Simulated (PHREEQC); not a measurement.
A made-up water analysis in mg/kgw, 5 °C, pH 3.67, pe 8.5: Na 16.5; K 6.75e-05; Ca 143; Mg 7.3; Cl 18.9; S(6) as SO4 413; Al 3.5; Cu(2) 0.334; Fe(3) 0.878; Zn 0.37.

Na is adjusted to close the charge balance.
Valence states are taken as typed.

Model: ion-association model, phreeqc.dat, run in PHREEQC.

Problem. Give the saturation index SI = log(IAP/K) of Gibbsite (Al(OH)3), Goethite (FeOOH), before anything precipitates. Which could form?

Solution. Gibbsite -3.13; Goethite +4.84. Supersaturated: Goethite. (pH 3.67.)

Away from 25 °C the constants follow the database's enthalpies or fits; those with neither stay at their 25 °C values.
